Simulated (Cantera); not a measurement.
# Counterflow diffusion flame

A counterflow diffusion flame at 1.00 bar, nozzles 20 mm apart: fuel side 100 % C₂H₆ at 550 K, oxidiser side 23.0 % O₂, 77.0 % N₂ at 675 K, fuel mass flux 1.2 times the oxidiser's; mixture-averaged transport, no radiation.

Model: GRI-Mech 3.0 (53 species, 325 reactions), integrated in Cantera. GRI-Mech 3.0 has no aromatics or soot, which form on the fuel side of real flames. The maximum strain rate includes the flame's own expansion and is several times the mean.

| oxidiser flux (kg/m²/s) | max strain (1/s) | mean strain (1/s) | T max (K) | peak x OH | peak x H | peak x NO | peak x CO | peak x C₂H₂ |
|---|---|---|---|---|---|---|---|---|
| 0.25 | 273 | 47.1 | 2264 | 0.0119 | 0.00622 | 0.000445 | 0.0853 | 0.0514 |
| 0.35 | 373 | 65.9 | 2241 | 0.0119 | 0.00663 | 0.000408 | 0.0843 | 0.0499 |
| 0.5 | 518 | 94.1 | 2218 | 0.0119 | 0.00706 | 0.000371 | 0.0832 | 0.0480 |
| 0.71 | 715 | 134 | 2197 | 0.0118 | 0.00748 | 0.000338 | 0.0823 | 0.0461 |
| 1 | 980 | 188 | 2177 | 0.0116 | 0.00789 | 0.000305 | 0.0815 | 0.0443 |
| 1.4 | 1330 | 264 | 2156 | 0.0114 | 0.00824 | 0.000269 | 0.0809 | 0.0422 |
| 2 | 1840 | 376 | 2130 | 0.0111 | 0.00853 | 0.000228 | 0.0804 | 0.0396 |
| 2.9 | 2580 | 546 | 2099 | 0.0105 | 0.00871 | 0.000183 | 0.0804 | 0.0363 |
| 4.1 | 3540 | 772 | 2068 | 0.00990 | 0.00872 | 0.000141 | 0.0809 | 0.0327 |
| 5.7 | 4770 | 1070 | 2031 | 0.00912 | 0.00851 | 0.000101 | 0.0820 | 0.0285 |
x: mole fraction; the columns are a selection and need not sum to one.
